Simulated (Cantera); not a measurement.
# Reactions in the system C-Cu-F-H

Cantera with NASA thermochemical tables; ideal gases at 1 bar, condensed phases pure. Values are per mole of reaction as written; species without (g) are pure solids or liquids, kept so even where they would boil at 1 bar.

CH4(g) + 3 CuF2 ⇌ 3 Cu + 3 HF(g) + CHF3(g)

```
T (K)  ΔH° (kJ)  ΔS° (J/K)  ΔG° (kJ)  log10 K  condensed phases
-----  --------  ---------  --------  -------  ----------------
300       180.4      461.7      41.9    -7.29    CuF2(s), Cu(s)
1823      -64.1      224.1    -472.5    13.54    CuF2(l), Cu(l)
1873      -69.0      221.4    -483.7    13.49    CuF2(l), Cu(l)
1923      -74.0      218.8    -494.7    13.44    CuF2(l), Cu(l)
1973      -78.9      216.2    -505.6    13.38    CuF2(l), Cu(l)
2023      -83.9      213.8    -516.3    13.33    CuF2(l), Cu(l)
```
